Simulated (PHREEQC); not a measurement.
Part of a PHREEQC output (ion-association model, phreeqc.dat) (species under 1e-09 mol/kgw left out):

```
Initial solution 1.

-----------------------------Solution composition------------------------------

	Elements           Molality       Moles

	K                 9.960e-03   9.960e-03
	N(5)              1.110e-02   1.110e-02
	P                 5.600e-04   5.600e-04

----------------------------Description of solution----------------------------

                                       pH  =   2.847      Charge balance
                                       pe  =   4.000
    Specific Conductance (µS/cm,  64°C)  = 3906
                        Density (g/cm³)  =   0.98174
                               Volume (L)  =   1.01975
                        Activity of water  =   1.000
                 Ionic strength (mol/kgw)  =   1.154e-02
                       Mass of water (kg)  =   1.000e+00
                 Total alkalinity (eq/kg)  =  -1.700e-03
                       Temperature (°C)  =  64.00
                  Electrical balance (eq)  =  -8.382e-16
 Percent error, 100*(Cat-|An|)/(Cat+|An|)  =  -0.00
                               Iterations  =   9
                                  Total H  = 1.110153e+02
                                  Total O  = 5.554176e+01

----------------------------Distribution of species----------------------------

                                               Log       Log       Log    mole V
   Species          Molality    Activity  Molality  Activity     Gamma  cm³/mol

   H+              1.577e-03   1.423e-03    -2.802    -2.847    -0.045      0.00
   H2O             5.551e+01   9.996e-01     1.744    -0.000     0.000     18.36
K             9.960e-03
   K+              9.960e-03   8.829e-03    -2.002    -2.054    -0.052      9.86
N(5)          1.110e-02
   NO3-            1.110e-02   9.816e-03    -1.955    -2.008    -0.053     31.80
P             5.600e-04
   H2PO4-          4.370e-04   3.900e-04    -3.359    -3.409    -0.050     32.14
   H3PO4           1.229e-04   1.232e-04    -3.910    -3.909     0.001     48.76
   HPO4-2          3.275e-08   2.064e-08    -7.485    -7.685    -0.201      4.74

------------------------------Saturation indices-------------------------------

  Phase               SI** log IAP   log K(337 K,   1 atm)

  H2(g)           -13.85    -16.99   -3.14  H2
  H2O(g)           -0.63     -0.00    0.63  H2O
  O2(g)           -44.19    -47.26   -3.08  O2

**For a gas, SI = log10(fugacity). Fugacity = pressure * phi / 1 atm.
  For ideal gases, phi = 1.
```

Task: What share of the P does its main species hold, and what mean charge does dissolved P carry?

Result: H2PO4- holds 78 % of the P; over all its species the charge per P is -0.78.

This is a speciation only: nothing precipitates in the calculation. At this temperature some constants are extrapolated from 25 °C, and those without enthalpy data are left unchanged. Rows of some solids may be left out of the saturation table. The pe isn't typed and stays at its default of 4, so the indices of metals, sulfur and redox gases mean little. Solids whose constants lack an enthalpy keep their 25 °C log K in the table.
